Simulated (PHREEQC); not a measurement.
PHREEQC input (ion-association model, wateq4f.dat):

```
SOLUTION 1
  temp 59
  units mmol/kgw
  pH 7 charge
  F 16.23
  Na 0.87
  I 0.64
END
```

Output (species under 1e-10 mol/kgw left out):

```
Initial solution 1.

-----------------------------Solution composition------------------------------

	Elements           Molality       Moles

	F                 1.623e-02   1.623e-02
	I                 6.400e-04   6.400e-04
	Na                8.700e-04   8.700e-04

----------------------------Description of solution----------------------------

                                       pH  =   2.674      Charge balance
                                       pe  =   4.000
                        Activity of water  =   1.000
                 Ionic strength (mol/kgw)  =   3.120e-03
                       Mass of water (kg)  =   1.000e+00
                 Total alkalinity (eq/kg)  =  -1.600e-02
                       Temperature (°C)  =  59.00
                  Electrical balance (eq)  =   1.800e-17
 Percent error, 100*(Cat-|An|)/(Cat+|An|)  =   0.00
                               Iterations  =   8
                                  Total H  = 1.110284e+02
                                  Total O  = 5.550622e+01

----------------------------Distribution of species----------------------------

                                               Log       Log       Log    mole V
   Species          Molality    Activity  Molality  Activity     Gamma  cm³/mol

   H+              2.251e-03   2.120e-03    -2.648    -2.674    -0.026      0.00
   H2O             5.551e+01   9.997e-01     1.744    -0.000     0.000     18.31
F             1.623e-02
   HF              1.336e-02   1.337e-02    -1.874    -1.874     0.000     (0)
   F-              2.342e-03   2.193e-03    -2.630    -2.659    -0.029     (0)
   HF2-            1.375e-04   1.288e-04    -3.862    -3.890    -0.029     (0)
   H2F2            1.266e-04   1.267e-04    -3.897    -3.897     0.000     (0)
   NaF             1.027e-06   1.028e-06    -5.988    -5.988     0.000     (0)
I             6.400e-04
   I-              6.400e-04   5.996e-04    -3.194    -3.222    -0.028     (0)
Na            8.700e-04
   Na+             8.690e-04   8.146e-04    -3.061    -3.089    -0.028     (0)
   NaF             1.027e-06   1.028e-06    -5.988    -5.988     0.000     (0)

------------------------------Saturation indices-------------------------------

  Phase               SI** log IAP   log K(332 K,   1 atm)

  H2(g)           -13.35    -16.63   -3.28  H2
  H2O(g)           -0.72     -0.00    0.72  H2O
  O2(g)           -46.21    -49.27   -3.06  O2

**For a gas, SI = log10(fugacity). Fugacity = pressure * phi / 1 atm.
  For ideal gases, phi = 1.
```

This is a speciation only: nothing precipitates in the calculation. Species that the database lacks are ignored. At this temperature some constants are extrapolated from 25 °C, and those without enthalpy data are left unchanged. Rows of some solids may be left out of the saturation table. The pe isn't typed and stays at its default of 4, so the indices of metals, sulfur and redox gases mean little. Solids whose constants lack an enthalpy keep their 25 °C log K in the table.
